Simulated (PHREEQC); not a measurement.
Part of a PHREEQC output (ion-association model, phreeqc.dat) (species under 1e-09 mol/kgw left out):

```
Initial solution 1.

-----------------------------Solution composition------------------------------

	Elements           Molality       Moles

	K                 3.600e-02   3.600e-02
	P                 1.800e-02   1.800e-02

----------------------------Description of solution----------------------------

                                       pH  =   9.418      Charge balance
                                       pe  =   4.000
    Specific Conductance (µS/cm,  15°C)  = 2847
                        Density (g/cm³)  =   1.00176
                               Volume (L)  =   1.00137
                        Activity of water  =   0.999
                 Ionic strength (mol/kgw)  =   5.295e-02
                       Mass of water (kg)  =   1.000e+00
                 Total alkalinity (eq/kg)  =   1.800e-02
                       Temperature (°C)  =  15.00
                  Electrical balance (eq)  =  -9.533e-11
 Percent error, 100*(Cat-|An|)/(Cat+|An|)  =  -0.00
                               Iterations  =   9
                                  Total H  = 1.110305e+02
                                  Total O  = 5.557823e+01

----------------------------Distribution of species----------------------------

                                               Log       Log       Log    mole V
   Species          Molality    Activity  Molality  Activity     Gamma  cm³/mol

   OH-             1.465e-05   1.187e-05    -4.834    -4.925    -0.091     -4.40
   H2O             5.551e+01   9.991e-01     1.744    -0.000     0.000     18.03
K             3.600e-02
   K+              3.546e-02   2.878e-02    -1.450    -1.541    -0.091      8.79
   KHPO4-          5.430e-04   4.495e-04    -3.265    -3.347    -0.082     39.14
P             1.800e-02
   HPO4-2          1.735e-02   8.010e-03    -1.761    -2.096    -0.336      7.64
   KHPO4-          5.430e-04   4.495e-04    -3.265    -3.347    -0.082     39.14
   H2PO4-          6.304e-05   5.219e-05    -4.200    -4.282    -0.082     33.64
   PO4-3           4.839e-05   7.693e-06    -4.315    -5.114    -0.799    -20.93

------------------------------Saturation indices-------------------------------

  Phase               SI** log IAP   log K(288 K,   1 atm)

  H2(g)           -26.87    -29.94   -3.07  H2
  H2O(g)           -1.77     -0.00    1.77  H2O
  O2(g)           -33.02    -35.84   -2.81  O2

**For a gas, SI = log10(fugacity). Fugacity = pressure * phi / 1 atm.
  For ideal gases, phi = 1.
```

Task: What share of the K does its main species hold, and what mean charge does dissolved K carry?

Result: K+ holds 98 % of the K; over all its species the charge per K is 0.97.

No solid was allowed to form. Rows of some solids may be left out of the saturation table. The pe isn't typed and stays at its default of 4, so the indices of metals, sulfur and redox gases mean little. Solids whose constants lack an enthalpy keep their 25 °C log K in the table.
